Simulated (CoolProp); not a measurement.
The fluid at 388.72 K and 1.71 MPa flows at 0.22 m/s in a round tube of 100 mm bore and 15 µm roughness, fully developed (64/Re and Nu = 3.66 if laminar; Colebrook and Gnielinski if turbulent). The same conditions are run with several fluids, on thermodynamics alone (safety and materials aside).

The numbers come from the reference Helmholtz-energy equation of state of each fluid (R1234yf: Lemmon 2022; R507A: Lemmon 2003; R152A: Outcalt 1996; nitrogen: Span 2000; R22: Kamei 1995) in CoolProp. Blends and air are pseudo-pure fits.

```csv
fluid,Reynolds number,Darcy friction factor,pressure drop (Pa/m),heat-transfer coefficient (W/(m² K)),mass flow (kg/h)
R1234yf,95900,0.0189,0.329,46.3,___
R507A,78600,0.0196,0.280,___,___
R152A,61300,0.0206,0.205,35.1,___
nitrogen,___,0.0282,___,13.3,91.8
R22,62300,0.0205,0.254,26.1,318
```

Problem. What belongs in the gaps?

Solution. 
- R1234yf, mass flow (kg/h): 448
- R507A, heat-transfer coefficient (W/(m² K)): 37.4
- R507A, mass flow (kg/h): 367
- R152A, mass flow (kg/h): 256
- nitrogen, Reynolds number: 14800
- nitrogen, pressure drop (Pa/m): 0.101

Transport values come from each fluid's own correlations; those of R1234yf, R152A, R22 are estimates that may be off by 10 % or more.
